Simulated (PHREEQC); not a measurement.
KOH is added in steps, without added water, to 1 kg of water holding 180 mmol/kgw Cu(NO3)2, at 5 °C. Oxygen is held at 0.21 atm. CO2 from the air is kept out. The run lets Tenorite, Cu2(OH)3NO3 precipitate or redissolve, and no other solid.

Base run: PHREEQC, ion-association model, wateq4f.dat. Each further column changes one thing. The table gives pH.

```csv
KOH added (mol),base,Cu(NO3)2 from 0.18 to 0.36 mol/kgw,Cu(NO3)2 replaced by CuCl2 at the same molality,no solid may form
0,4.37,4.27,3.91,4.37
0.039,4.54,4.29,3.95,5.96
0.078,4.60,4.32,(withheld),6.24
0.117,4.66,4.34,4.07,(withheld)
0.156,4.74,4.37,4.15,(withheld)
0.195,4.86,4.40,(withheld),7.34
0.234,5.06,4.43,4.47,7.73
0.273,5.96,4.47,7.80,8.02
0.312,6.00,(withheld),7.85,8.29
0.351,6.05,4.56,7.89,(withheld)
0.39,13.03,4.63,13.03,11.99
```

Fill in the missing entries.


- 0.078, Cu(NO3)2 replaced by CuCl2 at the same molality: 4.00
- 0.117, no solid may form: 6.51
- 0.156, no solid may form: 6.87
- 0.195, Cu(NO3)2 replaced by CuCl2 at the same molality: 4.26
- 0.312, Cu(NO3)2 from 0.18 to 0.36 mol/kgw: 4.51
- 0.351, no solid may form: 8.76

At this temperature some constants are extrapolated from 25 °C, and those without enthalpy data are left unchanged. The database's constant for dissolved Cu(OH)2 is higher than later reviews accept. The ionic strength passes 0.7 mol/kgw, the rough limit of the ion-association models, in part of: Cu(NO3)2 from 0.18 to 0.36 mol/kgw. In at least one series the solution becomes supersaturated in solids that the run did not let form, among them Tenorite, Cu2(OH)3NO3. Solids allowed in the column 'Cu(NO3)2 replaced by CuCl2 at the same molality': Tenorite, Atacamite.
